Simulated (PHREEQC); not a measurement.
NH3 is added in steps, without added water, to 1 kg of water holding 120 mmol/kgw HF, 62 mmol/kgw H2SiF6 and 1.3 mmol/kgw HCl, at 25 °C. Oxygen is held at 0.21 atm. The system is closed to CO2. Nothing may precipitate in this run.

Base run: PHREEQC, ion-association model, wateq4f.dat. Each further column changes one thing. The table gives pH.

```json
[
 {"NH3 added (mol)": "0", "base": "1.00", "HF from 0.12 to 0.108 mol/kgw": "1.00", "temperature from 25 to 35 °C": "1.00", "0.0019 mol/kgw H3AsO4 added": "0.99", "solids may form": "1.00"},
 {"NH3 added (mol)": "0.14", "base": "2.36", "HF from 0.12 to 0.108 mol/kgw": "2.40", "temperature from 25 to 35 °C": "2.39", "0.0019 mol/kgw H3AsO4 added": "2.34", "solids may form": "2.36"},
 {"NH3 added (mol)": "0.28", "base": "6.10", "HF from 0.12 to 0.108 mol/kgw": "6.16", "temperature from 25 to 35 °C": "6.00", "0.0019 mol/kgw H3AsO4 added": "6.08", "solids may form": "5.93"},
 {"NH3 added (mol)": "0.42", "base": "6.90", "HF from 0.12 to 0.108 mol/kgw": "6.94", "temperature from 25 to 35 °C": "6.80", "0.0019 mol/kgw H3AsO4 added": "6.89", "solids may form": "6.55"},
 {"NH3 added (mol)": "0.56", "base": "8.48", "HF from 0.12 to 0.108 mol/kgw": "8.56", "temperature from 25 to 35 °C": "8.19", "0.0019 mol/kgw H3AsO4 added": "8.45", "solids may form": "8.51"},
 {"NH3 added (mol)": "0.7", "base": "8.97", "HF from 0.12 to 0.108 mol/kgw": "9.00", "temperature from 25 to 35 °C": "8.68", "0.0019 mol/kgw H3AsO4 added": "8.95", "solids may form": "9.00"},
 {"NH3 added (mol)": "0.84", "base": "9.19", "HF from 0.12 to 0.108 mol/kgw": "9.21", "temperature from 25 to 35 °C": "8.90", "0.0019 mol/kgw H3AsO4 added": "9.18", "solids may form": "9.22"},
 {"NH3 added (mol)": "0.98", "base": "9.33", "HF from 0.12 to 0.108 mol/kgw": "9.35", "temperature from 25 to 35 °C": "9.05", "0.0019 mol/kgw H3AsO4 added": "9.33", "solids may form": "9.37"},
 {"NH3 added (mol)": "1.12", "base": "9.44", "HF from 0.12 to 0.108 mol/kgw": "9.46", "temperature from 25 to 35 °C": "9.16", "0.0019 mol/kgw H3AsO4 added": "9.44", "solids may form": "9.48"},
 {"NH3 added (mol)": "1.26", "base": "9.53", "HF from 0.12 to 0.108 mol/kgw": "9.55", "temperature from 25 to 35 °C": "9.24", "0.0019 mol/kgw H3AsO4 added": "9.52", "solids may form": "9.57"},
 {"NH3 added (mol)": "1.4", "base": "9.60", "HF from 0.12 to 0.108 mol/kgw": "9.62", "temperature from 25 to 35 °C": "9.31", "0.0019 mol/kgw H3AsO4 added": "9.60", "solids may form": "9.64"}
]
```

In at least one series the solution becomes supersaturated in solids that the run did not let form, among them SiO2(a). wateq4f.dat counts part of the HF as a dimer, H2F2, which phreeqc.dat doesn't know; its constant is uncertain. SiF6-2 is the database's only silicon fluoride. Solids allowed in the column 'solids may form': SiO2(a).
